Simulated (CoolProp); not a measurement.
A single-stage vapour-compression cycle with the fluid: evaporating at 305.15 K (dew point), condensing at 360.15 K (bubble point), superheat 10 K, subcooling 5 K, compressor efficiency 0.75, no pressure losses. The same conditions are run with several fluids, on thermodynamics alone (safety and materials aside).

The numbers come from the reference Helmholtz-energy equation of state of each fluid (isobutene: Lemmon 2005; 1-butene: Lemmon 2005; R11: Jacobsen 1992; R1336mzz(E): Akasaka 2023; neopentane: Lemmon 2006; vinyl chloride: Thol 2022) in CoolProp.

```
fluid           cooling COP  pressure ratio  discharge temperature (K)  refrigerating effect (kJ/kg)  volumetric capacity (kJ/m³)
--------------  -----------  --------------  -------------------------  ----------------------------  ---------------------------
isobutene              3.18            3.78                      372.4                           239                         2110
1-butene               3.21            3.78                      374.2                           244                         2090
R11                    3.53            4.58                      386.9                           138                         1020
R1336mzz(E)            2.93            4.56                      364.0                          83.9                         1410
neopentane             3.07            4.02                      360.2                           189                         1190
vinyl chloride         3.39            3.70                      403.5                           244                         3060
```

The compression ends wet for: neopentane.
